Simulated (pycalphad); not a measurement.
Computed with pycalphad from the COST 507 light-alloy database (1999), at 1 atm. The database dates from 1999; later assessments differ in places, in temperatures and in the compounds included. Diffusion is slow at the low end, where real alloys seldom reach equilibrium.

**Si-80.4Ti (at.%): equilibrium cooling sequence**

```csv
T (°C),phases above,phases below
1643.4,liquid,liquid + SI3TI5
1340 ± 1,liquid + SI3TI5,bcc + SI3TI5
1170.1,bcc + SI3TI5,bcc + SITI3
866.3,bcc + SITI3,hcp + SITI3
```

Changes were sought between steps of 40 K, so a narrower field can be missed.

Database names, with the compositions (at.%) that they take in these runs: SI3TI5: Ti 63 Si 36; SITI3: Ti 75 Si 25.
